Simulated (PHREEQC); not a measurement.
PHREEQC input (ion-association model, wateq4f.dat):

```
SOLUTION 1
  temp 61
  units mol/kgw
  pH 7 charge
  F 0.475
  N(-3) 0.475
END
```

Output (species under 1e-10 mol/kgw left out):

```
Initial solution 1.

-----------------------------Solution composition------------------------------

	Elements           Molality       Moles

	F                 4.750e-01   4.750e-01
	N(-3)             4.750e-01   4.750e-01

----------------------------Description of solution----------------------------

                                       pH  =   6.074      Charge balance
                                       pe  =   4.000
                        Activity of water  =   0.984
                 Ionic strength (mol/kgw)  =   4.728e-01
                       Mass of water (kg)  =   1.000e+00
                 Total alkalinity (eq/kg)  =   7.361e-11
                       Temperature (°C)  =  61.00
                  Electrical balance (eq)  =  -6.378e-10
 Percent error, 100*(Cat-|An|)/(Cat+|An|)  =  -0.00
                               Iterations  =   5
                                  Total H  = 1.129124e+02
                                  Total O  = 5.550622e+01

----------------------------Distribution of species----------------------------

                                               Log       Log       Log    mole V
   Species          Molality    Activity  Molality  Activity     Gamma  cm³/mol

   H+              1.118e-06   8.431e-07    -5.952    -6.074    -0.122      0.00
   OH-             1.845e-07   1.142e-07    -6.734    -6.942    -0.208     (0)
   H2O             5.551e+01   9.839e-01     1.744    -0.007     0.000     18.33
F             4.750e-01
   F-              4.713e-01   2.917e-01    -0.327    -0.535    -0.208     (0)
   HF2-            1.525e-03   9.441e-04    -2.817    -3.025    -0.208     (0)
   HF              6.603e-04   7.362e-04    -3.180    -3.133     0.047     (0)
   H2F2            3.179e-07   3.545e-07    -6.498    -6.450     0.047     (0)
N(-3)         4.750e-01
   NH4+            4.728e-01   3.384e-01    -0.325    -0.471    -0.145     (0)
   NH3             2.187e-03   2.187e-03    -2.660    -2.660     0.000     (0)

------------------------------Saturation indices-------------------------------

  Phase               SI** log IAP   log K(334 K,   1 atm)

  H2(g)           -20.15    -23.44   -3.29  H2
  H2O(g)           -0.69     -0.01    0.68  H2O
  NH3(g)           -3.78     -2.66    1.12  NH3
  O2(g)           -32.09    -35.15   -3.07  O2

**For a gas, SI = log10(fugacity). Fugacity = pressure * phi / 1 atm.
  For ideal gases, phi = 1.
```

Precipitation was switched off in this run. Complexes and solids missing from the database can't appear. Away from 25 °C the constants follow the database's enthalpies or fits; those with neither stay at their 25 °C values. Rows of some solids may be left out of the saturation table. The pe isn't typed and stays at its default of 4, so the indices of metals, sulfur and redox gases mean little. Solids whose constants lack an enthalpy keep their 25 °C log K in the table.
